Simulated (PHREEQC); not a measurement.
**Copper plating or etch bath: speciation**

Dissolve 41 mmol/kgw CuCl2, 18 mmol/kgw HNO3 and 0.24 mmol/kgw FeCl3 at 25 °C. Closed to the air; pH follows from the charge balance.

Equilibrium calculation in PHREEQC: ion-association model, phreeqc.dat.

Question: Give the saturation index SI = log(IAP/K) of Fe(OH)3(a) (Fe(OH)3), Hematite (Fe2O3), Goethite (FeOOH), before anything precipitates. Which could form?

Answer: Fe(OH)3(a) -4.15; Hematite +5.50; Goethite +1.75. Supersaturated: Hematite, Goethite. (pH 1.83.)
